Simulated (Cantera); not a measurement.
A perfectly stirred reactor is fed with 6.18 % C2H6, 19.7 % O2, 74.2 % N2, equivalence ratio 1.1, at 473 Torr; it is adiabatic with a 775 K inlet, and is followed from long to short residence time, starting on the burning branch (τ in s: 0.2, 0.056, 0.016, 0.0046, 0.0013, 0.00038, 0.00011, 3.1e-05, 8.9e-06).

Cantera simulation using GRI-Mech 3.0 (53 species, 325 reactions); the numbers are that mechanism's predictions, not measurements.

x: mole fraction; the columns are a selection and need not sum to one.

| τ (s) | T (K) | x C2H6 | x O2 | x CH4 | x HO2 | x CH2CO |
|---|---|---|---|---|---|---|
| 0.20 | 2460 | 5.87e-8 | 0.00562 | 1.34e-7 | 9.56e-7 | ___ |
| 0.056 | 2447 | 2.09e-7 | 0.00634 | 3.89e-7 | 1.04e-6 | ___ |
| 0.016 | 2411 | 7.25e-7 | 0.00804 | 8.81e-7 | 1.22e-6 | ___ |
| 0.0046 | 2344 | 2.46e-6 | 0.0108 | 1.70e-6 | 1.54e-6 | ___ |
| 0.0013 | 2260 | 8.36e-6 | 0.0141 | 3.71e-6 | 2.11e-6 | ___ |
| 0.00038 | 2185 | 2.84e-5 | 0.0174 | 1.03e-5 | 3.18e-6 | ___ |
| 0.00011 | 2113 | 0.000113 | 0.0235 | 4.11e-5 | 6.98e-6 | ___ |
| 3.1e-5 | 775 | 0.0618 | 0.197 | <1e-12 | <1e-12 | <1e-12 |
| 8.9e-6 | 775 | 0.0618 | 0.197 | <1e-12 | <1e-12 | <1e-12 |

Problem. What belongs in the gaps?

Solution. 
- 0.20, x CH2CO: 2.19e-8
- 0.056, x CH2CO: 8.11e-8
- 0.016, x CH2CO: 3.06e-7
- 0.0046, x CH2CO: 1.13e-6
- 0.0013, x CH2CO: 3.79e-6
- 0.00038, x CH2CO: 1.18e-5
- 0.00011, x CH2CO: 4.26e-5
